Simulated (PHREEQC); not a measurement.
4.2 g of hydrous ferric oxide (600 m²/g; 0.2 weak and 0.005 strong sites per Fe, Dzombak-Morel constants, diffuse double layer) in 1 kg of water with 0.01 mol/kgw of an inert sodium salt and 24 mmol/kgw MgCl2, at 25 °C; the pH is set by adding NaOH or the inert anion's acid. Oxygen is held at 0.21 atm. CO2 from the air is kept out. Precipitation was switched off in this run.

Computed with PHREEQC (ion-association model, wateq4f.dat).

Problem. Predict Mg sorbed (%) at pH = 4, 6.5, 7, 8.5, 9.5.

Solution. 
| pH | Mg sorbed (%) |
|---|---|
| 4 | 0.0 |
| 6.5 | 1.1 |
| 7 | 5.3 |
| 8.5 | 20.9 |
| 9.5 | 22.6 |

Along this series the solution becomes supersaturated in solids that the run did not let form, among them Brucite. Species that the database lacks are ignored.
